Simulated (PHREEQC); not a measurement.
Part of a PHREEQC output (ion-association model, wateq4f.dat) (species under 1e-09 mol/kgw left out):

```
Initial solution 1.

-----------------------------Solution composition------------------------------

	Elements           Molality       Moles

	Cl                5.800e-04   5.800e-04
	N(5)              1.220e-02   1.220e-02
	Na                2.480e-03   2.480e-03
	P                 1.900e-03   1.900e-03
	Pb                6.100e-03   6.100e-03

----------------------------Description of solution----------------------------

                                       pH  =   4.859      Charge balance
                                       pe  =   4.000
                        Activity of water  =   1.000
                 Ionic strength (mol/kgw)  =   1.958e-02
                       Mass of water (kg)  =   1.000e+00
                 Total alkalinity (eq/kg)  =   6.598e-19
                       Temperature (°C)  =  25.00
                  Electrical balance (eq)  =  -2.018e-17
 Percent error, 100*(Cat-|An|)/(Cat+|An|)  =  -0.00
                               Iterations  =   9
                                  Total H  = 1.110162e+02
                                  Total O  = 5.555042e+01

----------------------------Distribution of species----------------------------

                                               Log       Log       Log    mole V
   Species          Molality    Activity  Molality  Activity     Gamma  cm³/mol

   H+              1.554e-05   1.384e-05    -4.808    -4.859    -0.050      0.00
   H2O             5.551e+01   9.996e-01     1.744    -0.000     0.000     18.07
Cl            5.800e-04
   Cl-             5.152e-04   4.475e-04    -3.288    -3.349    -0.061     (0)
   PbCl+           6.474e-05   5.643e-05    -4.189    -4.248    -0.060     (0)
   PbCl2           3.984e-08   4.002e-08    -7.400    -7.398     0.002     (0)
N(5)          1.220e-02
   NO3-            1.166e-02   1.009e-02    -1.933    -1.996    -0.063     (0)
   PbNO3+          5.423e-04   4.728e-04    -3.266    -3.325    -0.060     (0)
Na            2.480e-03
   Na+             2.480e-03   2.166e-03    -2.606    -2.664    -0.059     (0)
   NaHPO4-         3.570e-08   3.130e-08    -7.447    -7.505    -0.057     (0)
P             1.900e-03
   H2PO4-          1.884e-03   1.652e-03    -2.725    -2.782    -0.057     (0)
   HPO4-2          1.265e-05   7.411e-06    -4.898    -5.130    -0.232     (0)
   H3PO4           3.349e-06   3.365e-06    -5.475    -5.473     0.002     (0)
   NaHPO4-         3.570e-08   3.130e-08    -7.447    -7.505    -0.057     (0)
Pb            6.100e-03
   Pb+2            5.486e-03   3.168e-03    -2.261    -2.499    -0.238     (0)
   PbNO3+          5.423e-04   4.728e-04    -3.266    -3.325    -0.060     (0)
   PbCl+           6.474e-05   5.643e-05    -4.189    -4.248    -0.060     (0)
   PbOH+           5.119e-06   4.462e-06    -5.291    -5.350    -0.060     (0)
   Pb2OH+3         1.089e-06   3.165e-07    -5.963    -6.500    -0.537     (0)
   PbCl2           3.984e-08   4.002e-08    -7.400    -7.398     0.002     (0)

------------------------------Saturation indices-------------------------------

  Phase               SI** log IAP   log K(298 K,   1 atm)

  Clpyromorphite   30.73    -53.70  -84.43  Pb5(PO4)3Cl
  Cotunnite        -4.43     -9.20   -4.77  PbCl2
  H2(g)           -17.72    -20.87   -3.15  H2
  H2O(g)           -1.51     -0.00    1.51  H2O
  Halite           -7.60     -6.01    1.58  NaCl
  Hxypyromorphite  17.30    -45.49  -62.79  Pb5(PO4)3OH
  Litharge         -5.50      7.22   12.72  PbO
  Massicot         -5.69      7.22   12.91  PbO
  Minium          -34.32     39.37   73.69  Pb3O4
  O2(g)           -47.75    -50.64   -2.89  O2
  Pb(OH)2          -0.93      7.22    8.15  Pb(OH)2
  Pb2O(OH)2       -11.76     14.44   26.20  PbO:Pb(OH)2
  Pb2O3           -28.89     32.15   61.04  Pb2O3
  PbHPO4            3.83     -7.63  -11.46  PbHPO4
  PbMetal         -14.77    -10.50    4.27  Pb
  PbO:0.3H2O       -5.76      7.22   12.98  PbO:0.33H2O
  Plattnerite     -24.36     24.94   49.30  PbO2

**For a gas, SI = log10(fugacity). Fugacity = pressure * phi / 1 atm.
  For ideal gases, phi = 1.
```

Task: What share of the Cl does its main species hold, and what mean charge does dissolved Cl carry?

Result: Cl- holds 89 % of the Cl; over all its species the charge per Cl is -0.78.

No solid was allowed to form. The solution is supersaturated, for example in Clpyromorphite, Hxypyromorphite, so a real one may precipitate; this is no full list. H3PO4, which wateq4f.dat lacks, is added to it with the constant of phreeqc.dat. The database has no phosphate complexes of Pb. Rows of some solids may be left out of the saturation table. The pe isn't typed and stays at its default of 4, so the indices of metals, sulfur and redox gases mean little.
